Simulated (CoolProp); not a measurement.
A simple Rankine cycle with R1234ze(Z): condensing at 294.15 K, boiler at 0.523 MPa, turbine inlet 335.6 K, turbine efficiency 0.65, pump efficiency 0.6, no recuperator. Each further row changes one setting.

Computed with CoolProp (reference Helmholtz-energy equation of state, Akasaka 2019).

| case | thermal efficiency (%) | net work (kJ/kg) | heat in (kJ/kg) | turbine exit temperature (K) | volume ratio over the turbine |
|---|---|---|---|---|---|
| as stated | 6.8 | 15.9 | 236 | 306.7 | 3.42 |
| turbine inlet 355.6 K | 6.8 | 17.4 | 256 | 328.0 | 3.38 |
| condensing temperature 286.15 K | 8.0 | 19.7 | 246 | 300.8 | 4.56 |
| boiler pressure 0.366 MPa | 5.0 | 11.9 | 240 | 316.4 | 2.36 |
| turbine efficiency 0.55 | 5.7 | 13.4 | 236 | 309.5 | 3.46 |
